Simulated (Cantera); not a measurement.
Mixture: 5.92 % C2H4, 19.8 % O2, 74.3 % N2, equivalence ratio 0.90, at 2600000 Pa, adiabatic and at constant pressure. Ignition delay is the time to a rise of 400 K.

Detailed kinetics in Cantera: GRI-Mech 3.0 (53 species, 325 reactions). GRI-Mech 3.0 was tuned for natural gas; its chemistry of ethylene as a main component is partial and can be far from experiment. The pressure lies above the range GRI-Mech 3.0 was tuned for (to about 10 atm).

Problem. Predict: delay at 1275 K; delay at 1325 K; delay at 1375 K; delay at 1425 K; delay at 1475 K; delay at 1525 K; apparent activation energy between 1425 and 1525 K.

Solution. 
| Quantity | Result |
|---|---|
| delay at 1275 K | 0.222 ms |
| delay at 1325 K | 82.7 µs |
| delay at 1375 K | 33.1 µs |
| delay at 1425 K | 14.2 µs |
| delay at 1475 K | 6.63 µs |
| delay at 1525 K | 3.59 µs |
| apparent activation energy between 1425 and 1525 K | 250 kJ/mol |
